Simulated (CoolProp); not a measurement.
A single-stage vapour-compression cycle with the fluid: evaporating at 228.15 K (dew point), condensing at 285.15 K (bubble point), superheat 2 K, subcooling 2 K, compressor efficiency 0.85, no pressure losses. The same conditions are run with several fluids, on thermodynamics alone (safety and materials aside).

The numbers come from the reference Helmholtz-energy equation of state of each fluid (dimethyl ether: Wu 2011; R1234yf: Lemmon 2022; R1234ze(E): Thol 2016; R507A: Lemmon 2003; hydrogen chloride: Thol 2018; isobutene: Lemmon 2005) in CoolProp. Blends and air are pseudo-pure fits.

| fluid | cooling COP | pressure ratio | discharge temperature (K) | refrigerating effect (kJ/kg) | volumetric capacity (kJ/m³) |
|---|---|---|---|---|---|
| dimethyl ether | 2.80 | 10.4 | 330.2 | 365 | 344 |
| R1234yf | 2.59 | 9.61 | 295.8 | 121 | 360 |
| R1234ze(E) | 2.67 | 11.8 | 300.5 | 141 | 238 |
| R507A | 2.53 | 8.14 | 304.3 | 124 | 744 |
| hydrogen chloride | 2.42 | 5.49 | 391.6 | 293 | 3940 |
| isobutene | 2.79 | 11.8 | 309.3 | 308 | 156 |
